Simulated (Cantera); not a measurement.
Input (Python, Cantera) and output of one run.

```python
import numpy as np
import cantera as ct

gas_names = """
    N NO N2O
""".split()
cond_names = """
    TiO2(ru) TiO2(L) TiO(a) TiO(b) TiO(L) TiN(s) TiN(L)
""".split()


# ... load() reads the species with a 1 bar reference pressure and builds the phases ...
species = {s.name: s for s in load("nasa_gas.yaml", gas_names) + load("nasa_condensed.yaml", cond_names)}
# Each term lists the table entries of one substance; the one whose range holds T is used.
reactions = {
    'N(g) + TiO2 = NO(g) + TiO':
        [(-1, ['N']), (-1, ['TiO2(ru)', 'TiO2(L)']), (1, ['NO']), (1, ['TiO(a)', 'TiO(b)', 'TiO(L)'])],
    '5 NO(g) + TiN = TiO2 + 3 N2O(g)':
        [(-5, ['NO']), (-1, ['TiN(s)', 'TiN(L)']), (1, ['TiO2(ru)', 'TiO2(L)']), (3, ['N2O'])],
}


def pick(names, T):
    return next(species[n] for n in names if species[n].thermo.min_temp <= T <= species[n].thermo.max_temp)


results = []
for label, terms in reactions.items():
    print(label)
    print("     T/K   dH/kJ  dS/(J/K)   dG/kJ   log10 K")
    for T in [300, 1000, 1075, 1150, 1225, 1300, 1375, 1450, 1525, 1600]:
        used = [(nu, pick(names, T)) for nu, names in terms]
        dH = sum(nu * s.thermo.h(T) for nu, s in used) / 1e6
        dS = sum(nu * s.thermo.s(T) for nu, s in used) / 1e3
        dG = dH - T * dS / 1e3
        logK = -dG * 1e6 / (ct.gas_constant * T * np.log(10))
        results.append((label, T, dH, dS, dG, logK, [s.name for _, s in used]))
        print(f"{T:8g} {dH:8.1f} {dS:8.1f} {dG:8.1f} {logK:8.2f}")
```

Output:

```
N(g) + TiO2 = NO(g) + TiO
     T/K   dH/kJ  dS/(J/K)   dG/kJ   log10 K
     300     20.7     41.9      8.1    -1.41
    1000     15.8     32.9    -17.2     0.90
    1075     15.6     32.8    -19.6     0.95
    1150     15.6     32.7    -22.1     1.00
    1225     15.6     32.8    -24.5     1.05
    1300     19.9     36.2    -27.1     1.09
    1375     20.2     36.4    -29.8     1.13
    1450     20.5     36.6    -32.6     1.17
    1525     20.9     36.9    -35.3     1.21
    1600     21.4     37.2    -38.1     1.24
5 NO(g) + TiN = TiO2 + 3 N2O(g)
     T/K   dH/kJ  dS/(J/K)   dG/kJ   log10 K
     300   -818.7   -373.7   -706.6   123.02
    1000   -812.4   -366.7   -445.6    23.28
    1075   -811.0   -365.4   -418.2    20.32
    1150   -809.5   -364.1   -390.8    17.75
    1225   -808.1   -362.9   -363.6    15.50
    1300   -806.6   -361.7   -336.4    13.52
    1375   -805.2   -360.6   -309.3    11.75
    1450   -803.7   -359.6   -282.3    10.17
    1525   -802.2   -358.6   -255.4     8.75
    1600   -800.8   -357.7   -228.5     7.46
```

Standard-state values (1 bar) from the NASA 1993 polynomials, evaluated with Cantera. TiN, TiO: taken at fixed stoichiometry. Condensed species are held in their standard states even where they would react or evaporate.
